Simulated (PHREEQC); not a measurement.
Part of a PHREEQC output (ion-association model, phreeqc.dat) (species under 1e-09 mol/kgw left out):

```
Initial solution 1.

-----------------------------Solution composition------------------------------

	Elements           Molality       Moles

	Cl                1.400e-02   1.400e-02
	Cu(2)             4.500e-01   4.500e-01
	N(5)              1.200e-01   1.200e-01
	Na                1.400e-02   1.400e-02
	S(6)              4.500e-01   4.500e-01

----------------------------Description of solution----------------------------

                                       pH  =   1.914      Charge balance
                                       pe  =   4.000
    Specific Conductance (µS/cm,  73°C)  = 73821
                        Density (g/cm³)  =   1.04783
                               Volume (L)  =   1.03089
                        Activity of water  =   0.985
                 Ionic strength (mol/kgw)  =   9.209e-01
                       Mass of water (kg)  =   1.000e+00
                 Total alkalinity (eq/kg)  =  -1.200e-01
                       Temperature (°C)  =  73.00
                           Pressure (atm)  = 50.00
                  Electrical balance (eq)  =   7.030e-10
 Percent error, 100*(Cat-|An|)/(Cat+|An|)  =   0.00
                               Iterations  =  10
                                  Total H  = 1.111324e+02
                                  Total O  = 5.766622e+01

----------------------------Distribution of species----------------------------

                                               Log       Log       Log    mole V
   Species          Molality    Activity  Molality  Activity     Gamma  cm³/mol

   H+              1.674e-02   1.219e-02    -1.776    -1.914    -0.138      0.00
   H2O             5.551e+01   9.854e-01     1.744    -0.006     0.000     18.42
Cl            1.400e-02
   Cl-             7.237e-03   4.245e-03    -2.140    -2.372    -0.232     18.90
   CuCl+           6.742e-03   3.929e-03    -2.171    -2.406    -0.234     -4.04
   CuCl2           1.041e-05   1.287e-05    -4.983    -4.891     0.092     63.97
Cu(2)         4.500e-01
   Cu+2            2.459e-01   4.561e-02    -0.609    -1.341    -0.732    -25.32
   CuSO4           1.974e-01   2.440e-01    -0.705    -0.613     0.092     16.63
   CuCl+           6.742e-03   3.929e-03    -2.171    -2.406    -0.234     -4.04
   CuCl2           1.041e-05   1.287e-05    -4.983    -4.891     0.092     63.97
   Cu2(OH)2+2      1.059e-07   3.519e-08    -6.975    -7.454    -0.478     (0)
   CuOH+           6.250e-08   3.642e-08    -7.204    -7.439    -0.234     (0)
N(5)          1.200e-01
   NO3-            1.200e-01   6.401e-02    -0.921    -1.194    -0.273     32.77
Na            1.400e-02
   Na+             1.221e-02   8.522e-03    -1.913    -2.069    -0.156      1.01
   NaSO4-          1.785e-03   1.137e-03    -2.748    -2.944    -0.196     20.13
S(6)          4.500e-01
   CuSO4           1.974e-01   2.440e-01    -0.705    -0.613     0.092     16.63
   SO4-2           1.476e-01   2.042e-02    -0.831    -1.690    -0.859     20.93
   HSO4-           1.033e-01   7.841e-02    -0.986    -1.106    -0.120     42.44
   NaSO4-          1.785e-03   1.137e-03    -2.748    -2.944    -0.196     20.13

------------------------------Saturation indices-------------------------------

  Phase               SI** log IAP   log K(346 K,  50 atm)

  H2(g)           -12.02    -15.18   -3.16  H2
  H2O(g)           -0.45     -0.01    0.45  H2O
  Halite           -6.05     -4.44    1.61  NaCl
  O2(g)           -45.61    -48.73   -3.12  O2

**For a gas, SI = log10(fugacity). Fugacity = pressure * phi / 1 atm.
  For ideal gases, phi = 1.
```

What share of the Cu does its main species hold, and what mean charge does dissolved Cu carry?

Cu+2 holds 55 % of the Cu; over all its species the charge per Cu is 1.11.

This is a speciation only: nothing precipitates in the calculation. Ionic strength above about 0.7 mol/kgw puts this run outside the model's range. Species that the database lacks are ignored. Under pressure, the constants of complexes without a molar volume in the database are unreliable. Away from 25 °C the constants follow the database's enthalpies or fits; those with neither stay at their 25 °C values. Rows of some solids may be left out of the saturation table. The pe isn't typed and stays at its default of 4, so the indices of metals, sulfur and redox gases mean little. Solids whose constants lack an enthalpy keep their 25 °C log K in the table. Solids without a molar volume get a wrong pressure term in the table.
